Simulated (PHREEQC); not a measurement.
Make-up at 20 °C and 500 atm: 84 mmol/kgw NaHSO4, 84 mmol/kgw KOH and 11.2 mmol/kgw KCl. Closed to the air; pH follows from the charge balance.

All values are PHREEQC results (Pitzer model, pitzer.dat), not measurements.

Task: Give the saturation index SI = log(IAP/K) of Glaserite (NaK3(SO4)2), Sylvite (KCl), Mirabilite (Na2SO4:10H2O), Halite (NaCl), Arcanite (K2SO4), Thenardite (Na2SO4), before anything precipitates. Which could form?

Result: Glaserite -4.81; Sylvite -4.23; Mirabilite -2.91; Halite -5.00; Arcanite -2.36; Thenardite -4.20. All of them are undersaturated.

Under pressure, the constants of complexes without a molar volume in the database are unreliable.
